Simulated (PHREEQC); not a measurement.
PHREEQC input (ion-association model, wateq4f.dat):

```
SOLUTION 1
  temp 25
  units mol/kgw
  pH 7 charge
  Br 0.0028
  Cl 0.660066
  Fe(3) 0.22
  Mg 3.3e-05
  C(4) 0.009
END
```

Output (species under 1e-12 mol/kgw left out):

```
Initial solution 1.

-----------------------------Solution composition------------------------------

	Elements           Molality       Moles

	Br                2.800e-03   2.800e-03
	C(4)              9.000e-03   9.000e-03
	Cl                6.601e-01   6.601e-01
	Fe(3)             2.200e-01   2.200e-01
	Mg                3.300e-05   3.300e-05

----------------------------Description of solution----------------------------

                                       pH  =   1.844      Charge balance
                                       pe  =   4.000
                        Activity of water  =   0.988
                 Ionic strength (mol/kgw)  =   7.259e-01
                       Mass of water (kg)  =   1.000e+00
                 Total alkalinity (eq/kg)  =  -4.428e-01
                       Total CO2 (mol/kg)  =   9.000e-03
                       Temperature (°C)  =  25.00
                  Electrical balance (eq)  =  -6.184e-13
 Percent error, 100*(Cat-|An|)/(Cat+|An|)  =  -0.00
                               Iterations  =  12
                                  Total H  = 1.110477e+02
                                  Total O  = 5.554045e+01

----------------------------Distribution of species----------------------------

                                               Log       Log       Log    mole V
   Species          Molality    Activity  Molality  Activity     Gamma  cm³/mol

   H+              1.904e-02   1.433e-02    -1.720    -1.844    -0.123      0.00
   OH-             1.145e-12   6.905e-13   -11.941   -12.161    -0.220     (0)
   H2O             5.551e+01   9.881e-01     1.744    -0.005     0.000     18.07
Br            2.800e-03
   Br-             2.800e-03   2.107e-03    -2.553    -2.676    -0.124     (0)
C(4)          9.000e-03
   CO2             9.000e-03   1.064e-02    -2.046    -1.973     0.073     (0)
   HCO3-           4.860e-07   3.263e-07    -6.313    -6.486    -0.173     (0)
   MgHCO3+         5.835e-11   3.640e-11   -10.234   -10.439    -0.205     (0)
Cl            6.601e-01
   Cl-             4.515e-01   2.793e-01    -0.345    -0.554    -0.209     (0)
   FeCl+2          1.270e-01   2.395e-02    -0.896    -1.621    -0.724     (0)
   FeCl2+          3.972e-02   2.988e-02    -1.401    -1.525    -0.124     (0)
   FeCl3           7.061e-04   8.346e-04    -3.151    -3.079     0.073     (0)
Fe(3)         2.200e-01
   FeCl+2          1.270e-01   2.395e-02    -0.896    -1.621    -0.724     (0)
   FeCl2+          3.972e-02   2.988e-02    -1.401    -1.525    -0.124     (0)
   Fe+3            3.670e-02   2.840e-03    -1.435    -2.547    -1.111     (0)
   FeOH+2          6.706e-03   1.265e-03    -2.174    -2.898    -0.724     (0)
   Fe2(OH)2+4      4.084e-03   4.306e-05    -2.389    -4.366    -1.977     (0)
   FeCl3           7.061e-04   8.346e-04    -3.151    -3.079     0.073     (0)
   Fe3(OH)4+5      3.191e-04   2.599e-07    -3.496    -6.585    -3.089     (0)
   Fe(OH)2+        4.303e-05   2.889e-05    -4.366    -4.539    -0.173     (0)
   Fe(OH)3         2.172e-10   2.567e-10    -9.663    -9.591     0.073     (0)
Mg            3.300e-05
   Mg+2            3.300e-05   9.532e-06    -4.481    -5.021    -0.539     (0)
   MgHCO3+         5.835e-11   3.640e-11   -10.234   -10.439    -0.205     (0)

------------------------------Saturation indices-------------------------------

  Phase               SI** log IAP   log K(298 K,   1 atm)

  Brucite         -18.18     -1.34   16.84  Mg(OH)2
  CO2(g)           -0.51     -1.97   -1.47  CO2
  Fe(OH)2.7Cl.3     5.29      2.25   -3.04  Fe(OH)2.7Cl0.3
  Fe(OH)3(a)       -1.92      2.97    4.89  Fe(OH)3
  Goethite          3.97      2.97   -1.00  FeOOH
  H2(g)           -11.69    -14.84   -3.15  H2
  H2O(g)           -1.52     -0.01    1.51  H2O
  Hematite          9.96      5.95   -4.01  Fe2O3
  Maghemite        -0.43      5.95    6.39  Fe2O3
  Magnesite       -11.96    -19.99   -8.03  MgCO3
  O2(g)           -59.82    -62.71   -2.89  O2

**For a gas, SI = log10(fugacity). Fugacity = pressure * phi / 1 atm.
  For ideal gases, phi = 1.
```

Precipitation was switched off in this run. The solution is supersaturated, for example in Hematite (slow to form), Goethite (slow to form), so a real one may precipitate; this is no full list. The ionic strength is past about 0.7 mol/kgw, beyond the range of this activity model, so the values are rough. Rows of some solids may be left out of the saturation table. The pe isn't typed and stays at its default of 4, so the indices of metals, sulfur and redox gases mean little.
